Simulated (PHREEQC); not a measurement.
PHREEQC input (ion-association model, wateq4f.dat):

```
SOLUTION 1
  temp 5
  units mmol/kgw
  pH 7 charge
  Cl 2
  Cd 1
  Na 0.17
END
```

Output (species under 1e-12 mol/kgw left out):

```
Initial solution 1.

-----------------------------Solution composition------------------------------

	Elements           Molality       Moles

	Cd                1.000e-03   1.000e-03
	Cl                2.000e-03   2.000e-03
	Na                1.700e-04   1.700e-04

----------------------------Description of solution----------------------------

                                       pH  =   9.493      Charge balance
                                       pe  =   4.000
                        Activity of water  =   1.000
                 Ionic strength (mol/kgw)  =   2.592e-03
                       Mass of water (kg)  =   1.000e+00
                 Total alkalinity (eq/kg)  =   1.700e-04
                       Temperature (°C)  =   5.00
                  Electrical balance (eq)  =  -1.067e-17
 Percent error, 100*(Cat-|An|)/(Cat+|An|)  =  -0.00
                               Iterations  =   6
                                  Total H  = 1.110126e+02
                                  Total O  = 5.550639e+01

----------------------------Distribution of species----------------------------

                                               Log       Log       Log    mole V
   Species          Molality    Activity  Molality  Activity     Gamma  cm³/mol

   OH-             6.085e-06   5.760e-06    -5.216    -5.240    -0.024     (0)
   H+              3.382e-10   3.216e-10    -9.471    -9.493    -0.022      0.00
   H2O             5.551e+01   9.999e-01     1.744    -0.000     0.000     18.02
Cd            1.000e-03
   Cd+2            7.624e-04   6.137e-04    -3.118    -3.212    -0.094     (0)
   CdCl+           9.940e-05   9.415e-05    -4.003    -4.026    -0.024     (0)
   CdOHCl          7.653e-05   7.657e-05    -4.116    -4.116     0.000     (0)
   CdOH+           3.418e-05   3.237e-05    -4.466    -4.490    -0.024     (0)
   Cd(OH)2         2.649e-05   2.650e-05    -4.577    -4.577     0.000     (0)
   CdCl2           6.256e-07   6.260e-07    -6.204    -6.203     0.000     (0)
   Cd2OH+3         2.071e-07   1.271e-07    -6.684    -6.896    -0.212     (0)
   Cd(OH)3-        9.762e-09   9.246e-09    -8.010    -8.034    -0.024     (0)
   CdCl3-          5.211e-10   4.936e-10    -9.283    -9.307    -0.024     (0)
Cl            2.000e-03
   Cl-             1.823e-03   1.726e-03    -2.739    -2.763    -0.024     (0)
   CdCl+           9.940e-05   9.415e-05    -4.003    -4.026    -0.024     (0)
   CdOHCl          7.653e-05   7.657e-05    -4.116    -4.116     0.000     (0)
   CdCl2           6.256e-07   6.260e-07    -6.204    -6.203     0.000     (0)
   CdCl3-          5.211e-10   4.936e-10    -9.283    -9.307    -0.024     (0)
Na            1.700e-04
   Na+             1.700e-04   1.611e-04    -3.770    -3.793    -0.023     (0)

------------------------------Saturation indices-------------------------------

  Phase               SI** log IAP   log K(278 K,   1 atm)

  Cd(gamma)       -25.76    -11.21   14.55  Cd
  Cd(OH)2           2.12     15.77   13.65  Cd(OH)2
  Cd(OH)2(a)        0.95     15.77   14.82  Cd(OH)2
  CdCl2            -8.29     -8.74   -0.44  CdCl2
  CdCl2:2.5H2O     -6.71     -8.74   -2.03  CdCl2:2.5H2O
  CdCl2:H2O        -7.12     -8.74   -1.61  CdCl2:H2O
  CdMetal         -25.65    -11.21   14.44  Cd
  CdOHCl           -0.39      3.52    3.91  CdOHCl
  H2(g)           -26.99    -30.04   -3.06  H2
  H2O(g)           -2.06     -0.00    2.06  H2O
  Halite           -8.09     -6.56    1.53  NaCl
  Monteponite       0.70     15.77   15.07  CdO
  O2(g)           -36.50    -39.21   -2.71  O2

**For a gas, SI = log10(fugacity). Fugacity = pressure * phi / 1 atm.
  For ideal gases, phi = 1.
```

Precipitation was switched off in this run. Constants without temperature data keep their 25 °C values here. Rows of some solids may be left out of the saturation table. The pe isn't typed and stays at its default of 4, so the indices of metals, sulfur and redox gases mean little. Solids whose constants lack an enthalpy keep their 25 °C log K in the table.
